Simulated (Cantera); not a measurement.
What does this Cantera script print?

```python
import numpy as np
import cantera as ct

gas_names = """
    O2 F2
""".split()
cond_names = """
    Ca(L) CaF2(b) CaO(s)
""".split()


# ... load() reads the species with a 1 bar reference pressure and builds the phases ...
species = {s.name: s for s in load("nasa_gas.yaml", gas_names) + load("nasa_condensed.yaml", cond_names)}
T = 1525
g = {n: (s.thermo.h(T) - T * s.thermo.s(T)) / (ct.gas_constant * T * np.log(10)) for n, s in species.items()}
valid = cond_names  # the entries whose range holds T


def stable(la, lb):
    # potentials (over RT ln 10) of the two non-metals from log10 p(O2) and log10 p(F2) in bar
    mu = {}
    mu["O"] = (g["O2"] + la) / 2
    mu["F"] = (g["F2"] + lb) / 2
    cost = {}
    for n in valid:
        c = species[n].composition
        cost[n] = (g[n] - sum(c.get(e, 0) * m for e, m in mu.items())) / c["Ca"]
    return min(cost, key=cost.get)


results = []
for lb in [0, -2, -4, -6, -8, -10, -12, -14, -16, -18, -20, -22, -24]:
    row = [stable(la, lb) for la in [-21, -19.9, -18.8, -17.7, -16.6, -15.5, -14.4, -13.3, -12.2, -11.1, -10, -8.9, -7.8, -6.7, -5.6, -4.5, -3.4, -2.3, -1.2, -0.1, 1]]
    results.append(row)
    print(f"{lb:6.1f}  " + " ".join(f"{valid.index(n):x}" for n in row))
print("key: " + ", ".join(f"{i:x} {n}" for i, n in enumerate(valid)))
```

Output:

```
   0.0  1 1 1 1 1 1 1 1 1 1 1 1 1 1 1 1 1 1 1 1 1
  -2.0  1 1 1 1 1 1 1 1 1 1 1 1 1 1 1 1 1 1 1 1 1
  -4.0  1 1 1 1 1 1 1 1 1 1 1 1 1 1 1 1 1 1 1 1 1
  -6.0  1 1 1 1 1 1 1 1 1 1 1 1 1 1 1 1 1 1 1 1 1
  -8.0  1 1 1 1 1 1 1 1 1 1 1 1 1 1 1 1 1 1 1 1 1
 -10.0  1 1 1 1 1 1 1 1 1 1 1 1 1 1 1 1 1 1 1 1 1
 -12.0  1 1 1 1 1 1 1 1 1 1 1 1 1 1 1 1 1 1 1 1 1
 -14.0  1 1 1 1 1 1 1 1 1 1 1 1 1 1 1 1 1 1 1 1 1
 -16.0  1 1 1 1 1 1 1 1 1 1 1 1 1 1 1 1 1 1 1 1 1
 -18.0  1 1 1 1 1 1 1 1 1 1 1 1 1 1 1 1 1 1 2 2 2
 -20.0  1 1 1 1 1 1 1 1 1 1 1 1 1 1 2 2 2 2 2 2 2
 -22.0  1 1 1 1 1 1 1 1 1 1 1 2 2 2 2 2 2 2 2 2 2
 -24.0  1 1 1 1 1 1 1 2 2 2 2 2 2 2 2 2 2 2 2 2 2
key: 0 Ca(L), 1 CaF2(b), 2 CaO(s)
```

Standard-state values (1 bar) from the NASA 1993 polynomials, evaluated with Cantera. Not in the tables: oxide halides.
